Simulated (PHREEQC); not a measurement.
Make-up at 25 °C: 0.0066 mol BaCl2, 3.2e-05 mol Na2SO4 and 3e-05 mol H4SiO4 per kg of water. Closed to the air; pH follows from the charge balance.

Model: ion-association model, phreeqc.dat, run in PHREEQC.

This is a speciation only: nothing precipitates in the calculation.

### Question
What pH does the model give?

### Answer
pH 6.91.

### Question
In which forms is S present?

### Answer
BaSO4 52 %, SO4-2 48 % of the S.

The solution is supersaturated, for example in Barite, so a real one may precipitate; this is no full list. Species that the database lacks are ignored.
